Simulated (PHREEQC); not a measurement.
HCl is added in steps, without added water, to 1 kg of water holding 0.11 mol KOH and 3.5e-06 mol H4SiO4, at 80 °C. Oxygen is held at 0.21 atm. No CO2 enters from the air. Only these solids could form: Chalcedony.

Base run: PHREEQC, ion-association model, wateq4f.dat. Each further column changes one thing. The table gives H3SiO4- (mol/kgw).

```json
[
 {"HCl added (mol)": "0", "base": "2.11e-6", "H4SiO4 from 3.5e-06 to 1.75e-06 mol/kgw": "1.05e-6", "0.11 mol/kgw NaI added": "2.03e-6", "0.0013 mol/kgw Cu(NO3)2 added": "2.13e-6", "no solid may form": "2.11e-6"},
 {"HCl added (mol)": "0.01625", "base": "2.24e-6", "H4SiO4 from 3.5e-06 to 1.75e-06 mol/kgw": "1.12e-6", "0.11 mol/kgw NaI added": "2.17e-6", "0.0013 mol/kgw Cu(NO3)2 added": "2.26e-6", "no solid may form": "2.24e-6"},
 {"HCl added (mol)": "0.04063", "base": "2.46e-6", "H4SiO4 from 3.5e-06 to 1.75e-06 mol/kgw": "1.23e-6", "0.11 mol/kgw NaI added": "2.40e-6", "0.0013 mol/kgw Cu(NO3)2 added": "2.49e-6", "no solid may form": "2.46e-6"},
 {"HCl added (mol)": "0.05688", "base": "2.64e-6", "H4SiO4 from 3.5e-06 to 1.75e-06 mol/kgw": "1.32e-6", "0.11 mol/kgw NaI added": "2.58e-6", "0.0013 mol/kgw Cu(NO3)2 added": "2.67e-6", "no solid may form": "2.64e-6"},
 {"HCl added (mol)": "0.07312", "base": "2.84e-6", "H4SiO4 from 3.5e-06 to 1.75e-06 mol/kgw": "1.42e-6", "0.11 mol/kgw NaI added": "2.79e-6", "0.0013 mol/kgw Cu(NO3)2 added": "2.87e-6", "no solid may form": "2.84e-6"},
 {"HCl added (mol)": "0.08937", "base": "3.06e-6", "H4SiO4 from 3.5e-06 to 1.75e-06 mol/kgw": "1.53e-6", "0.11 mol/kgw NaI added": "3.03e-6", "0.0013 mol/kgw Cu(NO3)2 added": "3.09e-6", "no solid may form": "3.06e-6"},
 {"HCl added (mol)": "0.1138", "base": "9.45e-13", "H4SiO4 from 3.5e-06 to 1.75e-06 mol/kgw": "4.73e-13", "0.11 mol/kgw NaI added": "1.08e-12", "0.0013 mol/kgw Cu(NO3)2 added": "9.49e-13", "no solid may form": "9.45e-13"},
 {"HCl added (mol)": "0.13", "base": "1.82e-13", "H4SiO4 from 3.5e-06 to 1.75e-06 mol/kgw": "9.09e-14", "0.11 mol/kgw NaI added": "2.06e-13", "0.0013 mol/kgw Cu(NO3)2 added": "1.82e-13", "no solid may form": "1.82e-13"}
]
```

At this temperature some constants are extrapolated from 25 °C, and those without enthalpy data are left unchanged. The database's constant for dissolved Cu(OH)2 is higher than later reviews accept. Solids allowed in the column '0.11 mol/kgw NaI added': Chalcedony, Halite. Solids allowed in the column '0.0013 mol/kgw Cu(NO3)2 added': Cu(OH)2, Atacamite, Cu2(OH)3NO3, Chalcedony.
